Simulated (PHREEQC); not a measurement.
Part of a PHREEQC output (ion-association model, wateq4f.dat) (species under 1e-09 mol/kgw left out):

```
Initial solution 1.

-----------------------------Solution composition------------------------------

	Elements           Molality       Moles

	F                 9.600e-03   9.600e-03
	Na                3.200e-03   3.200e-03
	Si                1.673e-03   1.673e-03
	Tma               5.700e-02   5.700e-02

----------------------------Description of solution----------------------------

                                       pH  =  12.587      Charge balance
                                       pe  =   4.000
                        Activity of water  =   0.998
                 Ionic strength (mol/kgw)  =   6.073e-02
                       Mass of water (kg)  =   1.000e+00
                 Total alkalinity (eq/kg)  =   5.060e-02
                       Temperature (°C)  =  25.00
                  Electrical balance (eq)  =  -3.469e-17
 Percent error, 100*(Cat-|An|)/(Cat+|An|)  =  -0.00
                               Iterations  =  10
                                  Total H  = 1.110653e+02
                                  Total O  = 5.556130e+01

----------------------------Distribution of species----------------------------

                                               Log       Log       Log    mole V
   Species          Molality    Activity  Molality  Activity     Gamma  cm³/mol

   OH-             4.839e-02   3.862e-02    -1.315    -1.413    -0.098     (0)
   H2O             5.551e+01   9.980e-01     1.744    -0.001     0.000     18.07
F             9.600e-03
   F-              9.589e-03   7.653e-03    -2.018    -2.116    -0.098     (0)
   NaF             1.125e-05   1.140e-05    -4.949    -4.943     0.006     (0)
Na            3.200e-03
   Na+             3.189e-03   2.590e-03    -2.496    -2.587    -0.090     (0)
   NaF             1.125e-05   1.140e-05    -4.949    -4.943     0.006     (0)
Si            1.673e-03
   H3SiO4-         1.135e-03   9.119e-04    -2.945    -3.040    -0.095     (0)
   H2SiO4-2        5.367e-04   2.398e-04    -3.270    -3.620    -0.350     (0)
   H4SiO4          1.578e-06   1.600e-06    -5.802    -5.796     0.006     (0)
Tma           5.700e-02
   Tma+            5.700e-02   4.581e-02    -1.244    -1.339    -0.095     (0)

------------------------------Saturation indices-------------------------------

  Phase               SI** log IAP   log K(298 K,   1 atm)

  Chalcedony       -2.24     -5.79   -3.55  SiO2
  Cristobalite     -2.21     -5.79   -3.59  SiO2
  H2(g)           -33.17    -36.32   -3.15  H2
  H2O(g)           -1.51     -0.00    1.51  H2O
  O2(g)           -16.84    -19.73   -2.89  O2
  Quartz           -1.81     -5.79   -3.98  SiO2
  Silicagel        -2.78     -5.79   -3.02  SiO2
  SiO2(a)          -3.08     -5.79   -2.71  SiO2

**For a gas, SI = log10(fugacity). Fugacity = pressure * phi / 1 atm.
  For ideal gases, phi = 1.
```

Q: What share of the Si does its main species hold, and what mean charge does dissolved Si carry?

A: H3SiO4- holds 68 % of the Si; over all its species the charge per Si is -1.32.

Precipitation was switched off in this run. Complexes and solids missing from the database can't appear. (CH3)4N+ isn't in the database: it is added as a free cation with an ion size of 4 Å. SiF6-2 is the database's only silicon fluoride. Rows of some solids may be left out of the saturation table. The pe isn't typed and stays at its default of 4, so the indices of metals, sulfur and redox gases mean little.
